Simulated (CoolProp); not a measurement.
CF3OCH3 (HFE-143m) at several states: Z from the reference equation and from simpler models built on Tc = 104.8 °C, pc = 36.45 bar, ω = 0.289; each cubic takes its own stable root.

The numbers come from the reference Helmholtz-energy equation of state, Akasaka 2012 in CoolProp.

```json
[
 {"T (°C)": "111.75", "p (bar)": "47.4", "phase": "supercritical", "reference": "(withheld)", "van der Waals": "(withheld)", "Redlich-Kwong": "(withheld)", "Soave-Redlich-Kwong": "(withheld)", "Peng-Robinson": "(withheld)"},
 {"T (°C)": "62.35", "p (bar)": "1.46", "phase": "gas", "reference": "0.9769", "van der Waals": "0.9840", "Redlich-Kwong": "0.9806", "Soave-Redlich-Kwong": "0.9795", "Peng-Robinson": "0.9778"},
 {"T (°C)": "43.75", "p (bar)": "1.14", "phase": "gas", "reference": "0.9779", "van der Waals": "0.9857", "Redlich-Kwong": "0.9822", "Soave-Redlich-Kwong": "0.9809", "Peng-Robinson": "0.9795"},
 {"T (°C)": "78.65", "p (bar)": "72", "phase": "liquid", "reference": "0.2601", "van der Waals": "0.4207", "Redlich-Kwong": "(withheld)", "Soave-Redlich-Kwong": "(withheld)", "Peng-Robinson": "(withheld)"}
]
```

Task: Complete the blanks.

Result: 
- 111.75, reference: 0.2272
- 111.75, van der Waals: 0.3325
- 111.75, Redlich-Kwong: 0.2911
- 111.75, Soave-Redlich-Kwong: 0.3011
- 111.75, Peng-Robinson: 0.2753
- 78.65, Redlich-Kwong: 0.3239
- 78.65, Soave-Redlich-Kwong: 0.3157
- 78.65, Peng-Robinson: 0.2811
